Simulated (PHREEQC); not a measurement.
A solution holds 98 mmol/kgw CdCl2, at 25 °C. It is in equilibrium with CO2 at log p = -3.4 (atm). Otherwise closed; pH follows from the charge balance.

Computed with PHREEQC (ion-association model, phreeqc.dat).

### Question
Give the saturation index SI = log(IAP/K) of Cd(OH)2 (Cd(OH)2), Otavite (CdCO3), before anything precipitates. Which could form?

### Answer
Cd(OH)2 -5.21; Otavite -1.01. All of them are undersaturated. (pH 5.31.)
